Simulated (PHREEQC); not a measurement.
## Hard or scaling water: speciation

Make-up at 25 °C: 88 mmol/kgw BaCl2, 0.062 mmol/kgw Na2SO4 and 1.2 mmol/kgw H4SiO4. Closed to the air; pH follows from the charge balance.

Equilibrium calculation in PHREEQC: ion-association model, phreeqc.dat.

Each row changes one thing in this solution. Precipitation was switched off in this run.

```
case                                            pH  ionic strength (mol/kgw)  SO4-2 (mol/kgw)  H3SiO4- (mol/kgw)  NaSO4- (mol/kgw)  SI of SiO2(a) (SiO2)
--------------------------------------------  ----  ------------------------  ---------------  -----------------  ----------------  --------------------
as made                                       6.33                     0.264          1.61e-5            5.69e-7           2.67e-9                 -0.18
BaCl2 left out                                6.37                  0.000186          6.20e-5                  ?                 ?                 -0.21
temperature from 25 to 60 °C                  6.08                     0.264          1.83e-5            8.91e-7           3.38e-9                 -0.44
BaCl2 from 0.088 to 0.44 mol/kgw              6.25                      1.32          1.21e-5            7.28e-7           1.21e-9                 -0.06
BaCl2 replaced by FeCl3 at the same molality  1.88                     0.355          5.81e-6           2.15e-11          8.65e-10                 -0.17
0.0041 mol/kgw (NH4)2CO3 added                9.09                     0.266          1.64e-5           0.000259           2.69e-9                 -0.28
```

Question: Some entries are withheld; supply them.

Answer: 
- BaCl2 left out, H3SiO4- (mol/kgw): 4.17e-7
- BaCl2 left out, NaSO4- (mol/kgw): 3.62e-8

The ionic strength passes 0.7 mol/kgw, the rough limit of the ion-association models, in BaCl2 from 0.088 to 0.44 mol/kgw. Some of these states are supersaturated (in Barite, Quartz (slow to form), Chalcedony (slow to form), for instance). Constants without temperature data keep their 25 °C values here.
